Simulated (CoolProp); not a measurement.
CHF3 (R23) at 298.15 K and 13.9 MPa flows at 0.18 m/s in a round tube of 20 mm bore and 15 µm roughness, fully developed (64/Re and Nu = 3.66 if laminar; Colebrook and Gnielinski if turbulent). Each further row changes one setting.

Computed with CoolProp (reference Helmholtz-energy equation of state, Penoncello 2003).

```json
[
 {"case": "as stated", "Reynolds number": "39600", "Darcy friction factor": "0.0242", "pressure drop (Pa/m)": "20.2", "heat-transfer coefficient (W/(m² K))": "631", "mass flow (kg/h)": "210"},
 {"case": "velocity 0.36 m/s", "Reynolds number": "79200", "Darcy friction factor": "0.0219", "pressure drop (Pa/m)": "73.0", "heat-transfer coefficient (W/(m² K))": "1170", "mass flow (kg/h)": "419"},
 {"case": "diameter 40 mm", "Reynolds number": "79200", "Darcy friction factor": "0.0205", "pressure drop (Pa/m)": "8.55", "heat-transfer coefficient (W/(m² K))": "553", "mass flow (kg/h)": "838"}
]
```

Viscosity comes from a separate model (Shan 2000). Thermal conductivity comes from a separate model (Shan 2000).
